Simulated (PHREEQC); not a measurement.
Part of a PHREEQC output (ion-association model, phreeqc.dat) (species under 1e-09 mol/kgw left out):

```
Initial solution 1.

-----------------------------Solution composition------------------------------

	Elements           Molality       Moles

	C(4)              5.800e-02   5.800e-02
	Cl                5.200e-02   5.200e-02
	Mg                2.600e-02   2.600e-02
	Na                5.800e-02   5.800e-02
	Si                8.500e-07   8.500e-07

----------------------------Description of solution----------------------------

                                       pH  =   7.864      Charge balance
                                       pe  =   4.000
    Specific Conductance (µS/cm,  20°C)  = 7982
                        Density (g/cm³)  =   1.00378
                               Volume (L)  =   1.00354
                        Activity of water  =   0.997
                 Ionic strength (mol/kgw)  =   1.234e-01
                       Mass of water (kg)  =   1.000e+00
                 Total alkalinity (eq/kg)  =   5.800e-02
                       Total CO2 (mol/kg)  =   5.800e-02
                       Temperature (°C)  =  20.00
                  Electrical balance (eq)  =   3.293e-10
 Percent error, 100*(Cat-|An|)/(Cat+|An|)  =   0.00
                               Iterations  =   8
                                  Total H  = 1.110680e+02
                                  Total O  = 5.567898e+01

----------------------------Distribution of species----------------------------

                                               Log       Log       Log    mole V
   Species          Molality    Activity  Molality  Activity     Gamma  cm³/mol

   OH-             6.681e-07   4.991e-07    -6.175    -6.302    -0.127     -3.91
   H+              1.672e-08   1.367e-08    -7.777    -7.864    -0.087      0.00
   H2O             5.551e+01   9.968e-01     1.744    -0.001     0.000     18.05
C(4)          5.800e-02
   HCO3-           4.987e-02   3.875e-02    -1.302    -1.412    -0.110     24.87
   MgHCO3+         4.686e-03   3.541e-03    -2.329    -2.451    -0.122      5.51
   CO2             1.245e-03   1.280e-03    -2.905    -2.893     0.012     34.19
   NaHCO3          9.617e-04   9.894e-04    -3.017    -3.005     0.012      1.80
   MgCO3           8.165e-04   8.400e-04    -3.088    -3.076     0.012    -17.08
   CO3-2           3.274e-04   1.193e-04    -3.485    -3.923    -0.438     -4.49
   NaCO3-          9.836e-05   7.587e-05    -4.007    -4.120    -0.113     -0.69
   (CO2)2          2.468e-08   2.539e-08    -7.608    -7.595     0.012     68.37
Cl            5.200e-02
   Cl-             5.200e-02   3.915e-02    -1.284    -1.407    -0.123     18.19
Mg            2.600e-02
   Mg+2            2.050e-02   7.965e-03    -1.688    -2.099    -0.411    -20.92
   MgHCO3+         4.686e-03   3.541e-03    -2.329    -2.451    -0.122      5.51
   MgCO3           8.165e-04   8.400e-04    -3.088    -3.076     0.012    -17.08
   MgOH+           1.683e-06   1.332e-06    -5.774    -5.876    -0.102     (0)
Na            5.800e-02
   Na+             5.694e-02   4.412e-02    -1.245    -1.355    -0.111     -1.32
   NaHCO3          9.617e-04   9.894e-04    -3.017    -3.005     0.012      1.80
   NaCO3-          9.836e-05   7.587e-05    -4.007    -4.120    -0.113     -0.69
Si            8.500e-07
   H4SiO4          8.397e-07   8.639e-07    -6.076    -6.064     0.012     52.53
   H3SiO4-         1.030e-08   7.784e-09    -7.987    -8.109    -0.122     28.12

------------------------------Saturation indices-------------------------------

  Phase               SI** log IAP   log K(293 K,   1 atm)

  Chalcedony       -2.45     -6.06   -3.61  SiO2
  Chrysotile       -4.07     28.76   32.83  Mg3Si2O5(OH)4
  CO2(g)           -1.49     -2.89   -1.41  CO2
  H2(g)           -23.77    -26.86   -3.09  H2
  H2O(g)           -1.64     -0.00    1.63  H2O
  Halite           -4.33     -2.76    1.57  NaCl
  O2(g)           -37.46    -40.31   -2.85  O2
  Quartz           -2.01     -6.06   -4.06  SiO2
  Sepiolite        -6.82      9.07   15.89  Mg2Si3O7.5OH:3H2O
  Sepiolite(d)     -9.59      9.07   18.66  Mg2Si3O7.5OH:3H2O
  SiO2(a)          -3.31     -6.06   -2.75  SiO2
  Talc             -5.34     16.64   21.98  Mg3Si4O10(OH)2

**For a gas, SI = log10(fugacity). Fugacity = pressure * phi / 1 atm.
  For ideal gases, phi = 1.
```

What share of the Na does its main species hold, and what mean charge does dissolved Na carry?

Na+ holds 98 % of the Na; over all its species the charge per Na is 0.98.

This is a speciation only: nothing precipitates in the calculation. Species that the database lacks are ignored. Rows of some solids may be left out of the saturation table. The pe isn't typed and stays at its default of 4, so the indices of metals, sulfur and redox gases mean little.
